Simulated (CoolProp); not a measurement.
The fluid at 298.15 K and 0.155 MPa (gas) is heated at constant pressure to 358.7 K. The same conditions are run with several fluids, on thermodynamics alone (safety and materials aside).

Model: reference Helmholtz-energy equation of state of each fluid (c-C4F8 (RC318): Platzer 1990; R1123: Akasaka 2020; methane: Setzmann 1991; dry air: Lemmon 2000; CHF3 (R23): Penoncello 2003), in CoolProp. The equations of Platzer and Polt are older, rougher fits. Blends and air are pseudo-pure fits.

**Question.** Rank c-C4F8 (RC318), R1123, methane, dry air, CHF3 (R23) by heat (kJ/kg), highest first.

**Answer.** methane (140), dry air (61.1), R1123 (54.6), c-C4F8 (RC318) (50.8), CHF3 (R23) (47.3)

```tsv
fluid	final density (kg/m³)
c-C4F8 (RC318)	10.7
R1123	4.30
methane	0.835
dry air	1.51
CHF3 (R23)	3.66
```
